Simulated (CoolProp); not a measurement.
A single-stage vapour-compression cycle with the fluid: evaporating at 254.15 K (dew point), condensing at 310.15 K (bubble point), superheat 2 K, subcooling 5 K, compressor efficiency 0.7, no pressure losses. The same conditions are run with several fluids, on thermodynamics alone (safety and materials aside).

Values from CoolProp's reference Helmholtz-energy equation of state of each fluid (n-perfluorobutane: Gao 2022; CF3OCH3 (HFE-143m): Akasaka 2012; R1234yf: Lemmon 2022; 1-butene: Lemmon 2005; cis-2-butene: Lemmon 2005; R1233zd(E): Akasaka 2022).

### Question
Rank n-perfluorobutane, CF3OCH3 (HFE-143m), R1234yf, 1-butene, cis-2-butene, R1233zd(E) by cooling COP, highest first.

### Answer
cis-2-butene (2.69), R1233zd(E) (2.66), 1-butene (2.64), CF3OCH3 (HFE-143m) (2.49), R1234yf (2.37), n-perfluorobutane (1.97)

```
fluid               pressure ratio  discharge temperature (K)  refrigerating effect (kJ/kg)  volumetric capacity (kJ/m³)
------------------  --------------  -------------------------  ----------------------------  ---------------------------
n-perfluorobutane             7.97                      310.1                          47.6                          265
CF3OCH3 (HFE-143m)            6.52                      330.0                           141                          862
R1234yf                       6.01                      321.5                           109                          976
1-butene                      7.01                      336.0                           293                          477
cis-2-butene                  7.96                      344.8                           327                          342
R1233zd(E)                    10.0                      335.0                           154                          187
```

The compression ends wet for: n-perfluorobutane.
